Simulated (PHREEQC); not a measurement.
## Buffer

Solution (90 °C): 0.39 mol H3PO4, 0.12 mol K2HPO4 and 0.001 mol NaCl per kg of water. Closed to the air; pH follows from the charge balance.

Computed with PHREEQC (ion-association model, phreeqc.dat).

Each row changes one thing in this solution. This is a speciation only: nothing precipitates in the calculation.

```tsv
case	pH	ionic strength (mol/kgw)	HPO4-2 (mol/kgw)	KHPO4- (mol/kgw)	NaHPO4- (mol/kgw)
as made	2.24	0.248	1.09e-5	1.12e-6	4.96e-9
temperature from 90 to 25 °C	2.00	0.254	4.18e-6	5.08e-7	2.25e-9
temperature from 90 to 20 °C	1.98	0.254	3.84e-6	4.71e-7	2.08e-9
NaCl replaced by NaBr at the same molality	2.24	0.248	1.09e-5	1.12e-6	4.96e-9
0.0056 mol/kgw TMAH added	2.26	0.254	1.16e-5	1.19e-6	5.26e-9
```

(CH3)4N+ isn't in the database: it is added as a free cation with an ion size of 4 Å. Away from 25 °C the constants follow the database's enthalpies or fits; those with neither stay at their 25 °C values.
